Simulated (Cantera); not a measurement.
A Cantera script and what it prints.

```python
import numpy as np
import cantera as ct

gas_names = """
    N2O N2 N O NO2 VO2
""".split()
cond_names = """
    VO(s) VO(L) V2O3(s) V2O3(L) V2O4(I) V2O4(II) V2O4(L) VN(s)
""".split()


def load(file, names, dense=False):
    # The tables refer to 1 bar. Condensed volumes are neglected.
    table = {s.name: s for s in ct.Species.list_from_file(file)}
    out = []
    for n in names:
        d = dict(table[n].input_data)
        d["thermo"] = dict(d["thermo"], **{"reference-pressure": 1e5})
        if dense:
            d["equation-of-state"] = {"model": "constant-volume", "density": "1e6 g/cm^3"}
        out.append(ct.Species.from_dict(d))
    return out


species = {s.name: s for s in load("nasa_gas.yaml", gas_names) + load("nasa_condensed.yaml", cond_names)}
# Each term lists the table entries of one substance; the one whose range holds T is used.
reactions = {
    '2 VO + N2O(g) = V2O3 + N2(g)':
        [(-2, ['VO(s)', 'VO(L)']), (-1, ['N2O']), (1, ['V2O3(s)', 'V2O3(L)']), (1, ['N2'])],
    '10 N(g) + V2O4 = 4 N2O(g) + 2 VN':
        [(-10, ['N']), (-1, ['V2O4(I)', 'V2O4(II)', 'V2O4(L)']), (4, ['N2O']), (2, ['VN(s)'])],
    '4 O(g) + VN = NO2(g) + VO2(g)':
        [(-4, ['O']), (-1, ['VN(s)']), (1, ['NO2']), (1, ['VO2'])],
}


def pick(names, T):
    return next(species[n] for n in names if species[n].thermo.min_temp <= T <= species[n].thermo.max_temp)


results = []
for label, terms in reactions.items():
    print(label)
    print("     T/K   dH/kJ  dS/(J/K)   dG/kJ   log10 K")
    for T in [1750, 1825, 1900, 1975, 2050, 2125]:
        used = [(nu, pick(names, T)) for nu, names in terms]
        dH = sum(nu * s.thermo.h(T) for nu, s in used) / 1e6
        dS = sum(nu * s.thermo.s(T) for nu, s in used) / 1e3
        dG = dH - T * dS / 1e3
        logK = -dG * 1e6 / (ct.gas_constant * T * np.log(10))
        results.append((label, T, dH, dS, dG, logK, [s.name for _, s in used]))
        print(f"{T:8g} {dH:8.1f} {dS:8.1f} {dG:8.1f} {logK:8.2f}")
```

Result:

```
2 VO + N2O(g) = V2O3 + N2(g)
     T/K   dH/kJ  dS/(J/K)   dG/kJ   log10 K
    1750   -442.0    -10.4   -423.8    12.65
    1825   -442.6    -10.7   -423.0    12.11
    1900   -443.2    -11.1   -422.2    11.61
    1975   -443.7    -11.3   -421.3    11.14
    2050   -444.3    -11.6   -420.5    10.71
    2125   -551.8    -63.8   -416.3    10.23
10 N(g) + V2O4 = 4 N2O(g) + 2 VN
     T/K   dH/kJ  dS/(J/K)   dG/kJ   log10 K
    1750  -3483.2   -809.4  -2066.7    61.69
    1825  -3596.9   -872.1  -2005.4    57.40
    1900  -3600.9   -874.2  -1940.0    53.33
    1975  -3604.7   -876.1  -1874.3    49.57
    2050  -3608.3   -877.9  -1808.5    46.08
    2125  -3611.7   -879.6  -1742.6    42.83
4 O(g) + VN = NO2(g) + VO2(g)
     T/K   dH/kJ  dS/(J/K)   dG/kJ   log10 K
    1750  -1023.9   -236.0   -611.0    18.24
    1825  -1026.2   -237.2   -593.2    16.98
    1900  -1028.5   -238.5   -575.4    15.82
    1975  -1030.8   -239.7   -557.5    14.74
    2050  -1033.2   -240.8   -539.5    13.75
    2125  -1035.6   -242.0   -521.4    12.82
```

Cantera with NASA thermochemical tables; ideal gases at 1 bar, condensed phases pure. VN, VO: taken at fixed stoichiometry. Condensed species are held in their standard states even where they would react or evaporate.
